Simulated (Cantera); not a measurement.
Charge: 1 mol SiC, 0.53 mol CO2, 1.9 mol N2, at 973.15 K and 8.10 mbar.

Equilibrium computed with Cantera from the NASA thermochemical tables; the gas is ideal and each condensed phase is pure. Candidate condensed phases: C, Si, SiC, SiO2, Si2N2O, Si3N4; 34 gas species. N2 is the only nitrogen source here; it is nearly inert below about 1500 K, so the nitride shown seldom forms there in practice. The numbers say what is thermodynamically allowed, not how fast it happens.

Base state: N2 0.995, CO 0.00519 (mole fractions); condensed: C(graphite) + SiO2(β-quartz) + Si2N2O(s).

Q: What changes in the equilibrium state with this change: temperature from 973.15 K to 1700 K?

A: 
| species | before | after |
|---|---|---|
| N2 | 0.995 | 0.654 |
| CO | 0.00519 | 0.315 |
| SiO | <1e-9 | 0.0308 |
| C(graphite), mol | 1.52 | 0 |
| SiO2(β-quartz), mol | 0.368 | 0 |
| Si2N2O(s), mol | 0.316 | 0.121 |
| SiC(s), mol | 0 | 0.675 |
Mutual solubility and eutectic melting of coexisting phases are not modelled.
